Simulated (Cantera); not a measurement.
What does this Cantera script print?

```python
import numpy as np
import cantera as ct

gas_names = """
    C CCL CCL2 CCL3 CCL4 CH CHCL CHCL3 CH2 CH2CL2 CH3 CH3CL CH4 C2 C2CL2 C2CL4 C2CL6 C2H C2HCL
    C2H2,acetylene C2H2,vinylidene C2H3,vinyl C2H4 C2H5 C2H6 C3 C3H3,propargyl C3H4,allene C3H4,propyne
    C3H4,cyclo- C3H5,allyl C3H6,propylene C3H6,cyclo- C3H7,n-propyl C3H7,i-propyl C3H8 C4 C4H2
    C4H4,1,3-cyclo- C4H6,butadiene C4H6,2-butyne C4H6,cyclo- C4H8,1-butene C4H8,cis2-buten
    C4H8,tr2-butene C4H8,isobutene C4H8,cyclo- C4H9,n-butyl C4H9,i-butyl C4H9,s-butyl C4H9,t-butyl
    C4H10,isobutane C4H10,n-butane C5 C5H6,1,3cyclo- C5H8,cyclo- C5H10,1-pentene C5H10,cyclo-
    C5H11,pentyl C5H11,t-pentyl C5H12,n-pentane C5H12,i-pentane CH3C(CH3)2CH3 C6H2 C6H5,phenyl C6H6
    C6H10,cyclo- C6H12,1-hexene C6H12,cyclo- C6H13,n-hexyl C7H7,benzyl C7H8 C7H14,1-heptene
    C7H15,n-heptyl C7H16,n-heptane C8H8,styrene C8H10,ethylbenz C8H16,1-octene C8H17,n-octyl
    C8H18,isooctane C8H18,n-octane C9H19,n-nonyl C10H8,naphthale C10H21,n-decyl C12H9,o-bipheny
    C12H10,bipheny CL CL2 H HCL H2 Si SiC SiC2 SiC4H12 SiCL SiCL2 SiCL3 SiCL4 SiH SiHCL3 SiH2 SiH2CL2
    SiH3 SiH3CL SiH4 Si2 Si2C Si3
""".split()
cond_names = """
    C(gr) C6H6(L) C7H8(L) C8H18(L),n-octa Si(cr) Si(L) SiC(b)
""".split()


def load(file, names, dense=False):
    # The tables refer to 1 bar. Condensed volumes are neglected.
    table = {s.name: s for s in ct.Species.list_from_file(file)}
    out = []
    for n in names:
        d = dict(table[n].input_data)
        d["thermo"] = dict(d["thermo"], **{"reference-pressure": 1e5})
        if dense:
            d["equation-of-state"] = {"model": "constant-volume", "density": "1e6 g/cm^3"}
        out.append(ct.Species.from_dict(d))
    return out


gas = ct.Solution(thermo="ideal-gas", species=load("nasa_gas.yaml", gas_names))
cond = {s.name: ct.Solution(thermo="fixed-stoichiometry", species=[s], name=s.name)
        for s in load("nasa_condensed.yaml", cond_names, dense=True)}
atoms = {
    'CH3SiH3': {'C': 1, 'H': 6, 'Si': 1},
    'HCl': {'H': 1, 'CL': 1},
    'H2': {'H': 2},
}
top_T = {'C(gr)': 4500, 'SiC(b)': 3050}  # K; cautious upper limits of use, not melting points


def equilibrate(T, P, feed):
    n = {}
    for name, mol in feed.items():
        for a, k in atoms[name].items():
            n[a] = n.get(a, 0.0) + k * mol
    gas.TPX = T, P, n
    mass = sum(n.values()) * gas.mean_molecular_weight
    gas.equilibrate("TP")
    valid = [c for c in cond.values() if c.min_temp <= T <= top_T.get(c.name, c.max_temp)]
    mix = ct.Mixture([(gas, mass / gas.mean_molecular_weight)] + [(c, 0.0) for c in valid])
    mix.T, mix.P = T, P
    mix.equilibrate("TP", solver="vcs", rtol=1e-11, max_steps=5000)
    return mix


results = []
T = 1325  # K
P = 1200  # Pa
for m in [0.13, 0.16, 0.2, 0.26, 0.32, 0.41, 0.51, 0.65, 0.82, 1]:
    feed = {'CH3SiH3': 1, 'HCl': m, 'H2': 1800}  # mol
    mix = equilibrate(T, P, feed)
    results.append((T, P, feed, dict(zip(mix.species_names, mix.species_moles))))

top = {s: max(r[3][s] / sum(r[3][g] for g in gas_names) for r in results) for s in gas_names}
cols = sorted((s for s in top if top[s] > 0.001), key=lambda s: -top[s])[:6]
seen = [c for c in cond_names if any(r[3].get(c, 0) > 1e-12 for r in results)]
print("log10 of partial pressures in bar; condensed amounts in mol")
print(f"{'n(HCl)':>10s}" + "".join(f"{s[:9]:>10s}" for s in cols + seen))
for T, P, feed, n in results:
    ng = sum(n[g] for g in gas_names)
    print(f"{feed['HCl']:10.4g}" + "".join(f"{np.log10(max(n[s] / ng * P / 1e5, 1e-99)):10.3f}" for s in cols)
          + "".join(f"{n.get(c, 0):10.4g}" for c in seen))
```

It prints:

```
log10 of partial pressures in bar; condensed amounts in mol
    n(HCl)        H2    Si(cr)    SiC(b)
      0.13    -1.921 0.0002076    0.9995
      0.16    -1.921 0.0001939    0.9995
       0.2    -1.921 0.0001714    0.9995
      0.26    -1.921 0.0001286    0.9995
      0.32    -1.921 7.484e-05    0.9995
      0.41    -1.921         0    0.9995
      0.51    -1.921         0    0.9994
      0.65    -1.921         0    0.9993
      0.82    -1.921         0    0.9992
         1    -1.921         0    0.9991
```

Method: chemical equilibrium by Gibbs-energy minimisation in Cantera with the NASA 1993 tables (ideal gas, pure condensed phases). The feed counts by its element totals alone. Mutual solubility and eutectic melting of coexisting phases are not modelled.
